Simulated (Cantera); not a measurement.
# Equilibrium for fluorocarbon and chlorocarbon gases: CH₃Cl + Si

A closed system holds: 1 mol CH₃Cl, a varied amount of Si, equilibrated at 0.488 Torr.

Method: chemical equilibrium by Gibbs-energy minimisation in Cantera with the NASA 1993 tables (ideal gas, pure condensed phases). Candidate condensed phases: C, C₆H₆, C₇H₈, C₈H₁₈, Si, SiC; 109 gas species. The tables' values for SiCl₃ are old estimates. Equilibrium is a limit: real reactors are often held back by kinetics, nucleation or transport.

Q: Map the stable condensed phases over T = 2025, 2075, 2125, 2175, 2225, 2275, 2325, 2375, 2425, 2475, 2525, 2575, 2625 K and n(Si) in mol = 0.098, 0.18, 0.26, 0.34, 0.42, 0.5, 0.58, 0.66, 0.74, 0.82, 0.9, 0.98.

A: 
```
T in K \ n(Si) in mol
         0.098  0.18  0.26  0.34  0.42   0.5  0.58  0.66  0.74  0.82   0.9  0.98
   2625      A     A     A     A     A     A     A     A     A     A     A     A
   2575      A     A     A     A     A     A     A     A     A     A     A     A
   2525      A     A     A     A     A     A     A     A     A     A     A     A
   2475      A     A     A     A     A     A     A     A     A     A     A     A
   2425      A     A     A     A     A     A     A     A     A     A     A     A
   2375      A     A     A     A     A     A     A     A     A     A     A     A
   2325      A     A     A     A     A     A     A     A     A     A     A     A
   2275      A     A     A     A     A     A     A     A     B     B     B     B
   2225      A     A     A     A     B     B     B     B     B     B     B     B
   2175      A     A     B     B     B     B     B     B     B     B     B     B
   2125      A     B     B     B     B     B     B     B     B     B     B     B
   2075      A     B     B     B     B     B     B     B     B     B     B     B
   2025      B     B     B     B     B     B     B     B     B     B     B     B
```
A: C; B: C + SiC.
